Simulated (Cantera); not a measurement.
An adiabatic, constant-pressure homogeneous reactor starts with C₂H₄ : O₂ : N₂ = 1 : 4.11 : 12.7 (molar parts), equivalence ratio 0.73, at 1573 K and 2.30 bar. Integrator tolerance rtol = 1e-08.

Model: GRI-Mech 3.0 (53 species, 325 reactions), integrated in Cantera. GRI-Mech 3.0 was tuned for natural gas; its chemistry of ethylene as a main component is partial and can be far from experiment.

**Question.** What does this change do: constant volume in place of constant pressure?

**Answer.** 
```json
[
 {"quantity": "time of steepest temperature rise", "before": "12.0 µs", "after": "11.2 µs"},
 {"quantity": "temperature at 1.00 s", "before": "2852 K", "after": "3031 K"},
 {"quantity": "equilibrium temperature", "before": "2852 K", "after": "3031 K"},
 {"quantity": "x(C₂H₄) at 1.00 s", "before": "<1e-12 (gas-phase equilibrium <1e-12)", "after": "<1e-12 (gas-phase equilibrium <1e-12)"},
 {"quantity": "x(O₂) at 1.00 s", "before": "0.0618 (gas-phase equilibrium 0.0618)", "after": "0.0612 (gas-phase equilibrium 0.0612)"},
 {"quantity": "x(C₂H₆) at 1.00 s", "before": "<1e-12 (gas-phase equilibrium <1e-12)", "after": "<1e-12 (gas-phase equilibrium <1e-12)"},
 {"quantity": "x(CH₄) at 1.00 s", "before": "<1e-12 (gas-phase equilibrium <1e-12)", "after": "<1e-12 (gas-phase equilibrium <1e-12)"},
 {"quantity": "x(N₂O) at 1.00 s", "before": "1.57e-6 (gas-phase equilibrium 1.57e-6)", "after": "2.78e-6 (gas-phase equilibrium 2.78e-6)"},
 {"quantity": "x(C₂H₂) at 1.00 s", "before": "<1e-12 (gas-phase equilibrium <1e-12)", "after": "<1e-12 (gas-phase equilibrium <1e-12)"},
 {"quantity": "x(CH₂O) at 1.00 s", "before": "2.10e-10 (gas-phase equilibrium 2.10e-10)", "after": "6.46e-10 (gas-phase equilibrium 6.46e-10)"}
]
```
Above 3000 K some thermodynamic fits are extrapolated.
